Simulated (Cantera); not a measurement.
**Dilute partial oxidation**

An isothermal, constant-pressure homogeneous reactor starts with C2H4 : O2 : N2 = 0.0058 : 0.0077 : 1 (molar parts), at 1575 K and 9.87 atm.

Cantera simulation using GRI-Mech 3.0 (53 species, 325 reactions); the numbers are that mechanism's predictions, not measurements. GRI-Mech 3.0 was tuned for natural gas; its chemistry of ethylene as a main component is partial and can be far from experiment.

```
t (s)       x C2H4      x O2     x CO2    x H2O     x OH       x O   x CH2CO
--------  --------  --------  --------  -------  -------  --------  --------
0.000100  0.000454   0.00219  0.000504  0.00369  6.93e-6   1.45e-6  0.000118
0.000228  0.000187   0.00133  0.000655  0.00442  2.52e-6   4.63e-7   5.44e-5
0.000518   8.79e-5  0.000794  0.000773  0.00488  1.01e-6   1.54e-7   3.18e-5
0.00118    4.59e-5  0.000447  0.000875  0.00516  4.40e-7   4.99e-8   1.90e-5
0.00268    2.51e-5  0.000232  0.000967  0.00531  2.05e-7   1.49e-8   9.43e-6
0.00611    1.42e-5  0.000108   0.00105  0.00536  1.03e-7   4.03e-9   3.66e-6
0.0139     9.34e-6   4.14e-5   0.00115  0.00534  5.87e-8  9.79e-10   1.20e-6
0.0316     7.85e-6   9.78e-6   0.00127  0.00525  4.16e-8  1.79e-10   4.06e-7
0.0720     7.72e-6   6.14e-7   0.00145  0.00506  3.59e-8  1.21e-11   2.14e-7
0.164      8.02e-6   1.15e-9   0.00170  0.00477  3.31e-8  1.61e-12   1.84e-7
0.373      8.32e-6    <1e-12   0.00192  0.00447  3.05e-8  1.48e-12   1.64e-7
0.848      8.28e-6    <1e-12   0.00195  0.00428  2.87e-8  1.43e-12   1.45e-7
1.93       7.74e-6    <1e-12   0.00183  0.00409  2.64e-8  1.43e-12   1.18e-7
4.39       6.44e-6    <1e-12   0.00165  0.00376  2.29e-8  1.45e-12   7.95e-8
10.0       4.23e-6    <1e-12   0.00142  0.00333  1.90e-8  1.51e-12   4.09e-8
```
x: mole fraction; the columns are a selection and need not sum to one.

Equilibrium at this temperature and pressure: C2H4 <1e-12, O2 <1e-12, CO2 0.00107, H2O 0.00264, OH 1.36e-8, O 1.62e-12, CH2CO <1e-12 (gas phase only).
